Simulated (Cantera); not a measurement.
Input (Python, Cantera):

```python
import numpy as np
import cantera as ct

gas = ct.Solution("gri30.yaml")
gas.TPX = 1598, 101325, {'C2H4': 0.0079, 'O2': 0.0028, 'N2': 1}
reactor = ct.IdealGasConstPressureReactor(gas, energy="off", clone=False)
net = ct.ReactorNet([reactor])
net.rtol, net.atol = 1e-08, 1e-18
show = ['C2H4', 'O2', 'C2H', 'H2O2', 'CH3', 'NO2']
times = np.geomspace(0.0003, 6, 10)

steps = ct.SolutionArray(gas, extra=["t"])
rows = []
print(f"{'t/s':>10s}{'T/K':>9s}{'P/Pa':>11s}" + "".join(f"{s:>11s}" for s in show))
for t in times:
    while net.time < t:
        t_next = net.step()
        steps.append(gas.state, t=t_next)
    rows.append([np.interp(t, steps.t, y) for y in (steps.T, steps.P, *steps(*show).X.T)])
    print(f"{t:10.3e}{rows[-1][0]:9.1f}{rows[-1][1]:11.4g}" + "".join(f"{x:11.3e}" for x in rows[-1][2:]))
rate = np.gradient(steps.T, steps.t)
print("integrator steps:", len(steps.t))
if steps.T.max() > steps.T[0] + 200:
    print(f"time of steepest temperature rise: {steps.t[rate.argmax()]:.4e} s")
gas.TPX = 1598, 101325, {'C2H4': 0.0079, 'O2': 0.0028, 'N2': 1}
gas.equilibrate("TP")
print(f"equilibrium (TP): T = {gas.T:.1f} K  " + "  ".join(f"{s} {gas[s].X[0]:.3e}" for s in show))
```

Output:

```
       t/s      T/K       P/Pa       C2H4         O2        C2H       H2O2        CH3        NO2
 3.000e-04   1598.0  1.013e+05  5.939e-03  2.435e-03  4.906e-07  2.407e-09  8.661e-05  2.501e-11
 9.016e-04   1598.0  1.013e+05  3.588e-04  5.632e-04  4.165e-07  2.539e-10  7.804e-05  2.952e-11
 2.710e-03   1598.0  1.013e+05  3.276e-05  1.626e-04  1.247e-07  5.401e-11  3.502e-05  1.524e-11
 8.143e-03   1598.0  1.013e+05  1.155e-05  5.383e-05  4.600e-08  1.391e-11  1.567e-05  8.639e-12
 2.447e-02   1598.0  1.013e+05  6.727e-06  1.441e-05  2.097e-08  2.780e-12  7.755e-06  3.277e-12
 7.355e-02   1598.0  1.013e+05  5.658e-06  1.701e-06  1.387e-08  2.734e-13  5.248e-06  4.384e-13
 2.210e-01   1598.0  1.013e+05  5.551e-06  8.280e-09  1.296e-08  2.362e-15  4.816e-06  1.163e-14
 6.643e-01   1598.0  1.013e+05  5.539e-06  2.507e-13  1.267e-08  9.003e-16  4.481e-06  5.652e-15
 1.996e+00   1598.0  1.013e+05  5.548e-06  1.666e-13  1.199e-08  6.003e-16  3.900e-06  1.978e-15
 6.000e+00   1598.0  1.013e+05  5.617e-06  6.217e-14  1.069e-08  2.213e-16  2.996e-06  7.248e-16
integrator steps: 1551
equilibrium (TP): T = 1598.0 K  C2H4 3.723e-07  O2 8.927e-25  C2H 5.402e-10  H2O2 5.144e-28  CH3 6.368e-08  NO2 3.703e-29
```

Computed with Cantera and GRI-Mech 3.0 (53 species, 325 reactions). GRI-Mech 3.0 was tuned for natural gas; its chemistry of ethylene as a main component is partial and can be far from experiment. GRI-Mech 3.0 stops at C3 and has no aromatics, soot or wall deposition, so with more carbon than oxygen in the feed, carbon stays in small species such as C2H2 where larger ones or solid carbon would form.
